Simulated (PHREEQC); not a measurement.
Part of a PHREEQC output (ion-association model, phreeqc.dat) (species under 1e-09 mol/kgw left out):

```
Initial solution 1.

-----------------------------Solution composition------------------------------

	Elements           Molality       Moles

	Cl                3.000e-01   3.000e-01
	Mn(2)             4.500e-03   4.500e-03
	Na                3.000e-01   3.000e-01
	S(6)              8.020e-03   8.020e-03

----------------------------Description of solution----------------------------

                                       pH  =   2.313      Charge balance
                                       pe  =   4.000
    Specific Conductance (µS/cm,  25°C)  = 30666
                        Density (g/cm³)  =   1.01009
                               Volume (L)  =   1.00838
                        Activity of water  =   0.990
                 Ionic strength (mol/kgw)  =   3.201e-01
                       Mass of water (kg)  =   1.000e+00
                 Total alkalinity (eq/kg)  =  -7.040e-03
                       Temperature (°C)  =  25.00
                  Electrical balance (eq)  =   1.915e-11
 Percent error, 100*(Cat-|An|)/(Cat+|An|)  =   0.00
                               Iterations  =   9
                                  Total H  = 1.110195e+02
                                  Total O  = 5.553830e+01

----------------------------Distribution of species----------------------------

                                               Log       Log       Log    mole V
   Species          Molality    Activity  Molality  Activity     Gamma  cm³/mol

   H+              6.231e-03   4.859e-03    -2.205    -2.313    -0.108      0.00
   H2O             5.551e+01   9.895e-01     1.744    -0.005     0.000     18.07
Cl            3.000e-01
   Cl-             2.988e-01   2.035e-01    -0.525    -0.691    -0.167     18.56
   MnCl+           1.060e-03   7.514e-04    -2.975    -3.124    -0.150     -2.84
   MnCl2           6.200e-05   6.674e-05    -4.208    -4.176     0.032     85.89
   MnCl3-          5.278e-06   3.740e-06    -5.278    -5.427    -0.150     44.66
Mn(2)         4.500e-03
   Mn+2            3.185e-03   9.065e-04    -2.497    -3.043    -0.546    -17.10
   MnCl+           1.060e-03   7.514e-04    -2.975    -3.124    -0.150     -2.84
   MnSO4           1.878e-04   2.022e-04    -3.726    -3.694     0.032     22.54
   MnCl2           6.200e-05   6.674e-05    -4.208    -4.176     0.032     85.89
   MnCl3-          5.278e-06   3.740e-06    -5.278    -5.427    -0.150     44.66
Na            3.000e-01
   Na+             2.981e-01   2.170e-01    -0.526    -0.664    -0.138     -0.79
   NaSO4-          1.901e-03   1.364e-03    -2.721    -2.865    -0.144     18.70
S(6)          8.020e-03
   SO4-2           5.122e-03   1.254e-03    -2.291    -2.902    -0.611     16.53
   NaSO4-          1.901e-03   1.364e-03    -2.721    -2.865    -0.144     18.70
   HSO4-           8.092e-04   5.926e-04    -3.092    -3.227    -0.135     40.75
   MnSO4           1.878e-04   2.022e-04    -3.726    -3.694     0.032     22.54

------------------------------Saturation indices-------------------------------

  Phase               SI** log IAP   log K(298 K,   1 atm)

  H2(g)           -12.68    -15.78   -3.10  H2
  H2O(g)           -1.51     -0.00    1.50  H2O
  Halite           -2.92     -1.35    1.57  NaCl
  Hausmannite     -43.67     17.36   61.03  Mn3O4
  Manganite       -17.45      7.89   25.34  MnOOH
  O2(g)           -57.94    -60.84   -2.89  O2
  Pyrochroite     -13.62      1.58   15.20  Mn(OH)2
  Pyrolusite      -27.18     14.20   41.38  MnO2:H2O

**For a gas, SI = log10(fugacity). Fugacity = pressure * phi / 1 atm.
  For ideal gases, phi = 1.
```

What share of the S does its main species hold, and what mean charge does dissolved S carry?

SO4-2 holds 64 % of the S; over all its species the charge per S is -1.62.

Precipitation was switched off in this run. Rows of some solids may be left out of the saturation table. The pe isn't typed and stays at its default of 4, so the indices of metals, sulfur and redox gases mean little.
